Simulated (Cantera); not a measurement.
Cantera run, input and output.

```python
import numpy as np
import cantera as ct

gas = ct.Solution("gri30.yaml")
gas.TPX = 325, 1700000, {'C2H6': 1, 'O2': 2.92, 'N2': 11}
inlet = ct.Reservoir(gas, clone=True)
gas.equilibrate("HP")  # start burning
reactor = ct.IdealGasConstPressureReactor(gas, energy="on", clone=False)
exhaust = ct.Reservoir(gas, clone=True)
tau = [0.14, 0.045, 0.015, 0.0049, 0.0016, 0.00053, 0.00017, 5.8e-05, 1.9e-05, 6.2e-06][0]
for a, b in ((inlet, reactor), (reactor, exhaust)):
    ct.MassFlowController(a, b, mdot=lambda t: reactor.mass / tau)
net = ct.ReactorNet([reactor])
show = ['C2H6', 'O2', 'NO', 'CH4', 'C2H4', 'HCN']

rows = []
print(f"{'tau/s':>10s}{'T/K':>9s}" + "".join(f"{s:>11s}" for s in show))
for tau in [0.14, 0.045, 0.015, 0.0049, 0.0016, 0.00053, 0.00017, 5.8e-05, 1.9e-05, 6.2e-06]:
    net.initial_time = 0.0
    net.advance(30 * tau)
    before = gas.X
    net.advance(40 * tau)
    drift = np.max(np.abs(gas.X - before) / (gas.X + 1e-9))
    rows.append([gas.T, *gas[show].X, drift])
    print(f"{tau:10.3e}{gas.T:9.1f}" + "".join(f"{x:11.3e}" for x in gas[show].X))
```

Output:

```
     tau/s      T/K       C2H6         O2         NO        CH4       C2H4        HCN
 1.400e-01   2215.0  5.985e-08  2.236e-05  8.611e-05  1.175e-05  1.413e-07  7.046e-07
 4.500e-02   2214.0  1.805e-07  5.100e-05  1.114e-04  2.694e-05  4.302e-07  1.982e-06
 1.500e-02   2212.1  5.131e-07  1.165e-04  1.463e-04  5.067e-05  1.229e-06  4.827e-06
 4.900e-03   2208.5  1.434e-06  2.622e-04  1.873e-04  8.077e-05  3.400e-06  1.017e-05
 1.600e-03   2201.7  3.837e-06  5.675e-04  2.269e-04  1.122e-04  8.744e-06  1.847e-05
 5.300e-04   2189.6  9.868e-06  1.204e-03  2.537e-04  1.541e-04  2.101e-05  3.046e-05
 1.700e-04   2166.1  2.698e-05  2.710e-03  2.469e-04  2.491e-04  5.292e-05  4.736e-05
 5.800e-05   2116.2  8.308e-05  6.596e-03  1.682e-04  5.274e-04  1.556e-04  5.837e-05
 1.900e-05    325.0  6.702e-02  1.957e-01 -3.052e-20 -5.952e-17 -1.371e-16 -3.622e-19
 6.200e-06    325.0  6.702e-02  1.957e-01 -5.162e-24 -1.007e-20 -2.318e-20 -6.126e-23
```

Computed with Cantera and GRI-Mech 3.0 (53 species, 325 reactions). The pressure lies above the range GRI-Mech 3.0 was tuned for (to about 10 atm).
